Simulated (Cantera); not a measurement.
Source: NASA polynomial tables (part measured, part estimated), evaluated in Cantera. Values are per mole of reaction as written; species without (g) are pure solids or liquids, kept so even where they would boil at 1 bar.

2 Ni3S2 = Ni3S4 + 3 Ni

```
T (K)  ΔH° (kJ)  ΔS° (J/K)  ΔG° (kJ)  log10 K
-----  --------  ---------  --------  -------
398         [?]        [?]       [?]      [?]
423       132.7       11.7     127.8   -15.78
448       133.1       12.4     127.5   -14.86
473       133.4       13.2     127.2   -14.04
498         [?]        [?]       [?]      [?]
```

Question: What belongs in the gaps?

Answer: 
- 398, ΔH° (kJ): 132.4
- 398, ΔS° (J/K): 11.0
- 398, ΔG° (kJ): 128.1
- 398, log10 K: -16.81
- 498, ΔH° (kJ): 133.8
- 498, ΔS° (J/K): 14.1
- 498, ΔG° (kJ): 126.8
- 498, log10 K: -13.30
